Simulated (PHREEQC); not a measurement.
PHREEQC input (ion-association model, phreeqc.dat):

```
SOLUTION 1
  temp 20
  units mol/kgw
  pH 7 charge
  F 0.080508
  Na 0.00013
  Si 6.3e-05
  N(-3) 0.000126
END
```

Output:

```
Initial solution 1.

-----------------------------Solution composition------------------------------

	Elements           Molality       Moles

	F                 8.051e-02   8.051e-02
	N(-3)             1.260e-04   1.260e-04
	Na                1.300e-04   1.300e-04
	Si                6.300e-05   6.300e-05

----------------------------Description of solution----------------------------

                                       pH  =   2.098      Charge balance
                                       pe  =   4.000
    Specific Conductance (µS/cm,  20°C)  = 2860
                        Density (g/cm³)  =   0.99893
                               Volume (L)  =   1.00269
                        Activity of water  =   0.999
                 Ionic strength (mol/kgw)  =   9.017e-03
                       Mass of water (kg)  =   1.000e+00
                 Total alkalinity (eq/kg)  =  -8.025e-02
                       Temperature (°C)  =  20.00
                  Electrical balance (eq)  =  -5.091e-13
 Percent error, 100*(Cat-|An|)/(Cat+|An|)  =  -0.00
                               Iterations  =  15
                                  Total H  = 1.110929e+02
                                  Total O  = 5.550622e+01

----------------------------Distribution of species----------------------------

                                               Log       Log       Log    mole V
   Species          Molality    Activity  Molality  Activity     Gamma  cm³/mol

   H+              8.699e-03   7.979e-03    -2.061    -2.098    -0.038      0.00
   OH-             9.466e-13   8.567e-13   -12.024   -12.067    -0.043     -4.26
   H2O             5.551e+01   9.985e-01     1.744    -0.001     0.000     18.05
F             8.051e-02
   HF              6.950e-02   6.965e-02    -1.158    -1.157     0.001     12.26
   F-              7.030e-03   6.363e-03    -2.153    -2.196    -0.043     -1.33
   HF2-            1.798e-03   1.631e-03    -2.745    -2.788    -0.042     21.87
   SiF6-2          6.300e-05   4.296e-05    -4.201    -4.367    -0.166     42.46
   NaF             4.299e-07   4.308e-07    -6.367    -6.366     0.001      7.06
H(0)          9.462e-16
   H2              4.731e-16   4.741e-16   -15.325   -15.324     0.001     28.61
N(-3)         1.260e-04
   NH4+            1.260e-04   1.137e-04    -3.900    -3.944    -0.045     17.85
   NH3             5.658e-12   5.670e-12   -11.247   -11.246     0.001     24.19
Na            1.300e-04
   Na+             1.296e-04   1.177e-04    -3.887    -3.929    -0.042     -1.67
   NaF             4.299e-07   4.308e-07    -6.367    -6.366     0.001      7.06
   NaOH            1.006e-26   1.008e-26   -25.997   -25.997     0.001     (0)
O(0)          0.000e+00
   O2              0.000e+00   0.000e+00   -63.375   -63.374     0.001     29.98
Si            6.300e-05
   SiF6-2          6.300e-05   4.296e-05    -4.201    -4.367    -0.166     42.46
   H4SiO4          6.558e-14   6.571e-14   -13.183   -13.182     0.001     52.53
   H3SiO4-         1.120e-21   1.015e-21   -20.951   -20.994    -0.043     27.89
   H2SiO4-2        9.033e-33   6.185e-33   -32.044   -32.209    -0.164     (0)

------------------------------Saturation indices-------------------------------

  Phase               SI** log IAP   log K(293 K,   1 atm)

  Chalcedony       -9.57    -13.18   -3.61  SiO2
  H2(g)           -12.24    -15.32   -3.09  H2
  H2O(g)           -1.63     -0.00    1.63  H2O
  NH3(g)          -13.15    -11.25    1.90  NH3
  O2(g)           -60.52    -63.37   -2.85  O2
  Quartz           -9.13    -13.18   -4.06  SiO2
  SiO2(a)         -10.43    -13.18   -2.75  SiO2

**For a gas, SI = log10(fugacity). Fugacity = pressure * phi / 1 atm.
  For ideal gases, phi = 1.
```

Precipitation was switched off in this run. Species that the database lacks are ignored. SiF6-2 is the database's only silicon fluoride. Rows of some solids may be left out of the saturation table. The pe isn't typed and stays at its default of 4, so the indices of metals, sulfur and redox gases mean little. The printed conductance leaves out ions that have no diffusion coefficient in the database.
